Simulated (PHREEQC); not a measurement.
Part of a PHREEQC output (ion-association model, phreeqc.dat) (species under 1e-09 mol/kgw left out):

```
Initial solution 1.

-----------------------------Solution composition------------------------------

	Elements           Molality       Moles

	Br                5.300e-03   5.300e-03
	C(4)              1.630e-05   1.630e-05  Equilibrium with CO2(g)
	Li                3.200e-02   3.200e-02
	N(5)              3.200e-02   3.200e-02
	Na                5.300e-03   5.300e-03

----------------------------Description of solution----------------------------

                                       pH  =   5.604      Charge balance
                                       pe  =   4.000
    Specific Conductance (µS/cm,  25°C)  = 3701
                        Density (g/cm³)  =   0.99876
                               Volume (L)  =   1.00400
                        Activity of water  =   0.999
                 Ionic strength (mol/kgw)  =   3.730e-02
                       Mass of water (kg)  =   1.000e+00
                 Total alkalinity (eq/kg)  =  -5.644e-14
                       Total CO2 (mol/kg)  =   1.630e-05
                       Temperature (°C)  =  25.00
                  Electrical balance (eq)  =   6.819e-14
 Percent error, 100*(Cat-|An|)/(Cat+|An|)  =   0.00
                               Iterations  =  16
                                  Total H  = 1.110124e+02
                                  Total O  = 5.560225e+01

----------------------------Distribution of species----------------------------

                                               Log       Log       Log    mole V
   Species          Molality    Activity  Molality  Activity     Gamma  cm³/mol

   H+              2.875e-06   2.488e-06    -5.541    -5.604    -0.063      0.00
   OH-             4.891e-09   4.063e-09    -8.311    -8.391    -0.081     -3.92
   H2O             5.551e+01   9.987e-01     1.744    -0.001     0.000     18.07
Br            5.300e-03
   Br-             5.300e-03   4.380e-03    -2.276    -2.358    -0.083     24.71
C(4)          1.630e-05
   CO2             1.343e-05   1.355e-05    -4.872    -4.868     0.004     34.43
   HCO3-           2.864e-06   2.418e-06    -5.543    -5.616    -0.073     24.92
   NaHCO3          6.010e-09   6.062e-09    -8.221    -8.217     0.004      1.80
Li            3.200e-02
   Li+             3.200e-02   2.715e-02    -1.495    -1.566    -0.071     -1.26
N(5)          3.200e-02
   NO3-            3.200e-02   2.645e-02    -1.495    -1.578    -0.083     29.64
Na            5.300e-03
   Na+             5.300e-03   4.457e-03    -2.276    -2.351    -0.075     -1.25
   NaHCO3          6.010e-09   6.062e-09    -8.221    -8.217     0.004      1.80

------------------------------Saturation indices-------------------------------

  Phase               SI** log IAP   log K(298 K,   1 atm)

  CO2(g)           -3.40     -4.87   -1.47  CO2	 Pressure   0.0 atm, phi 1.000
  H2(g)           -19.26    -22.36   -3.10  H2
  H2O(g)           -1.50     -0.00    1.50  H2O
  O2(g)           -44.77    -47.66   -2.89  O2

**For a gas, SI = log10(fugacity). Fugacity = pressure * phi / 1 atm.
  For ideal gases, phi = 1.
```

Q: What share of the C does its main species hold, and what mean charge does dissolved C carry?

A: CO2 holds 82 % of the C; over all its species the charge per C is -0.18.

This is a speciation only: nothing precipitates in the calculation. Rows of some solids may be left out of the saturation table. The pe isn't typed and stays at its default of 4, so the indices of metals, sulfur and redox gases mean little.
